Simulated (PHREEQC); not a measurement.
PHREEQC input (ion-association model, phreeqc.dat):

```
SOLUTION 1
  temp 25
  units mol/kgw
  pH 7 charge
  S(6) 5.9e-05
  Ca 0.005959
  N(5) 0.0118
END
```

Output (species under 1e-08 mol/kgw left out):

```
Initial solution 1.

-----------------------------Solution composition------------------------------

	Elements           Molality       Moles

	Ca                5.959e-03   5.959e-03
	N(5)              1.180e-02   1.180e-02
	S(6)              5.900e-05   5.900e-05

----------------------------Description of solution----------------------------

                                       pH  =   6.981      Charge balance
                                       pe  =   4.000
    Specific Conductance (µS/cm,  25°C)  = 1364
                        Density (g/cm³)  =   0.99777
                               Volume (L)  =   1.00321
                        Activity of water  =   1.000
                 Ionic strength (mol/kgw)  =   1.787e-02
                       Mass of water (kg)  =   1.000e+00
                 Total alkalinity (eq/kg)  =   7.482e-19
                       Temperature (°C)  =  25.00
                  Electrical balance (eq)  =   5.950e-18
 Percent error, 100*(Cat-|An|)/(Cat+|An|)  =   0.00
                               Iterations  =   4
                                  Total H  = 1.110124e+02
                                  Total O  = 5.554185e+01

----------------------------Distribution of species----------------------------

                                               Log       Log       Log    mole V
   Species          Molality    Activity  Molality  Activity     Gamma  cm³/mol

   H+              1.170e-07   1.046e-07    -6.932    -6.981    -0.049      0.00
   OH-             1.109e-07   9.676e-08    -6.955    -7.014    -0.059     -3.99
   H2O             5.551e+01   9.997e-01     1.744    -0.000     0.000     18.07
Ca            5.959e-03
   Ca+2            5.943e-03   3.575e-03    -2.226    -2.447    -0.221    -17.84
   CaSO4           1.618e-05   1.624e-05    -4.791    -4.789     0.002      7.50
N(5)          1.180e-02
   NO3-            1.180e-02   1.027e-02    -1.928    -1.988    -0.060     29.59
S(6)          5.900e-05
   SO4-2           4.282e-05   2.555e-05    -4.368    -4.593    -0.224     14.90
   CaSO4           1.618e-05   1.624e-05    -4.791    -4.789     0.002      7.50

------------------------------Saturation indices-------------------------------

  Phase               SI** log IAP   log K(298 K,   1 atm)

  Gypsum           -2.46     -7.04   -4.58  CaSO4:2H2O
  H2(g)           -22.01    -25.11   -3.10  H2
  H2O(g)           -1.50     -0.00    1.50  H2O
  O2(g)           -39.27    -42.16   -2.89  O2

**For a gas, SI = log10(fugacity). Fugacity = pressure * phi / 1 atm.
  For ideal gases, phi = 1.
```

Precipitation was switched off in this run. Rows of some solids may be left out of the saturation table. The pe isn't typed and stays at its default of 4, so the indices of metals, sulfur and redox gases mean little.
